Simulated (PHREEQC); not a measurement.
Consider water at 30 °C with 0.002 mol/kgw HF, 0.039 mol/kgw (CH3)4NF, 7.7e-06 mol/kgw H4SiO4 and 4.5e-05 mol/kgw H3PO4. Closed to the air; pH follows from the charge balance.

Equilibrium calculation in PHREEQC: ion-association model, wateq4f.dat.

Each row changes one thing in this solution. No solid was allowed to form.

| case | pH | ionic strength (mol/kgw) | F- (mol/kgw) | HF (mol/kgw) | HF2- (mol/kgw) | H2F2 (mol/kgw) | SI of Quartz (SiO2) |
|---|---|---|---|---|---|---|---|
| as made | 4.49 | 0.0391 | 0.0387 | 0.00170 | 0.000264 | 6.33e-6 | -4.58 |
| (CH3)4NF left out | 3.07 | 0.000886 | 0.000839 | 0.00114 | 3.81e-6 | 2.83e-6 | -1.27 |
| H3PO4 from 4.5e-05 to 6.75e-05 mol/kgw | 4.48 | 0.0391 | 0.0387 | 0.00172 | 0.000267 | 6.47e-6 | -4.60 |
| H4SiO4 replaced by H2SiF6 at the same molality | 4.48 | 0.0391 | 0.0387 | 0.00174 | 0.000270 | 6.63e-6 | -4.62 |
| H4SiO4 from 7.7e-06 to 3.85e-06 mol/kgw | 4.48 | 0.0390 | 0.0387 | 0.00171 | 0.000266 | 6.43e-6 | -4.90 |
| H3PO4 from 4.5e-05 to 0.000225 mol/kgw | 4.45 | 0.0391 | 0.0385 | 0.00185 | 0.000286 | 7.51e-6 | -4.73 |
| HF from 0.002 to 0.003 mol/kgw | 4.31 | 0.0391 | 0.0386 | 0.00254 | 0.000393 | 1.41e-5 | -5.28 |
| (CH3)4NF from 0.039 to 0.39 mol/kgw | 5.71 | 0.390 | 0.389 | 0.000748 | 0.00127 | 1.33e-6 | -5.43 |
| 0.0014 mol/kgw (NH4)2HPO4 added | 5.01 | 0.0418 | 0.0403 | 0.000531 | 8.58e-5 | 6.19e-7 | -2.62 |

(CH3)4N+ isn't in the database: it is added as a free cation with an ion size of 4 Å. H3PO4, which wateq4f.dat lacks, is added to it with the constant of phreeqc.dat. SiF6-2 is the database's only silicon fluoride.
